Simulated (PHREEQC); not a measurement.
PHREEQC input (ion-association model, phreeqc.dat):

```
SOLUTION 1
  temp 25
  units mmol/kgw
  pH 7 charge
  Cl 18
  K 18
END
USE solution 1
INCREMENTAL_REACTIONS true
KINETICS 1
  Quartz
    -formula SiO2
    -m0 0.033
    -parms 20 1
  -steps 3000 1750 2790 4360 7000 11100 17500 27900 43600 70000 111000 175000 279000 436000 700000 1.11e+06
  -cvode true
EQUILIBRIUM_PHASES 1
  Sylvite 0 0
  O2(g) -0.68 10
SELECTED_OUTPUT 1
  -reset false
  -pH true
  -pe true
  -ionic_strength true
  -water true
  -kinetic_reactants Quartz
  -totals Cl K Si
  -molalities H+ K+ H4SiO4 Cl- OH- O2 H3SiO4- H2SiO4-2
  -equilibrium_phases Sylvite
  -saturation_indices Quartz
PRINT
  -reset false
END
```

Selected output (columns that matter, 12 of 16 rows; time (s) added in front):

```
time (s)	pH	Si	m_H+	m_H4SiO4	m_OH-	si_Quartz	dk_Quartz
3000	6.9924	4.0235e-11	1.1393e-07	4.0168e-11	1.1393e-07	-6.4134	-4.0235e-11
4750	6.9924	6.3705e-11	1.1393e-07	6.3599e-11	1.1393e-07	-6.2138	-2.347e-11
11900	6.9924	1.596e-10	1.1393e-07	1.5933e-10	1.1393e-07	-5.815	-5.8474e-11
18900	6.9924	2.5348e-10	1.1393e-07	2.5306e-10	1.1393e-07	-5.614	-9.3881e-11
30000	6.9924	4.0235e-10	1.1393e-07	4.0168e-10	1.1393e-07	-5.4134	-1.4887e-10
75400	6.9924	1.0112e-09	1.1393e-07	1.0095e-09	1.1393e-07	-5.0131	-3.7418e-10
119000	6.9924	1.596e-09	1.1393e-07	1.5933e-09	1.1393e-07	-4.815	-5.8473e-10
300000	6.9924	4.0234e-09	1.1393e-07	4.0167e-09	1.1392e-07	-4.4134	-1.4886e-09
475000	6.9924	6.3702e-09	1.1393e-07	6.3597e-09	1.1392e-07	-4.2138	-2.3469e-09
754000	6.9923	1.0112e-08	1.1394e-07	1.0095e-08	1.1392e-07	-4.0132	-3.7414e-09
1.89e+06	6.9923	2.5344e-08	1.1395e-07	2.5302e-08	1.1391e-07	-3.6141	-9.3856e-09
3e+06	6.9922	4.0224e-08	1.1396e-07	4.0158e-08	1.1389e-07	-3.4135	-1.4881e-08
```
